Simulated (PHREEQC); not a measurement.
Consider water at 25 °C with 29 mmol/kgw HF, 23 mmol/kgw (CH3)4NF and 5.7 mmol/kgw H3PO4. Closed to the air; pH follows from the charge balance.

Model: ion-association model, phreeqc.dat, run in PHREEQC.

```
Quantity                   Value
----------------  --------------
pH                          2.87
ionic strength    0.0245 mol/kgw
total alkalinity    -34.7 meq/kg
```

| species | molality | activity | log γ |
|---|---|---|---|
| HF | 0.0303 | 0.0305 | 0.002 |
| (CH3)4N+ | 0.0230 | 0.0198 | -0.066 |
| F- | 0.0176 | 0.0151 | -0.068 |
| H2PO4- | 0.00487 | 0.00421 | -0.063 |
| HF2- | 0.00205 | 0.00176 | -0.065 |
| H+ | 0.00153 | 0.00135 | -0.055 |
| H3PO4 | 0.000832 | 0.000837 | 0.002 |
| HPO4-2 | 3.49e-7 | 1.94e-7 | -0.254 |

No solid was allowed to form. (CH3)4N+ isn't in the database: it is added as a free cation with an ion size of 4 Å.
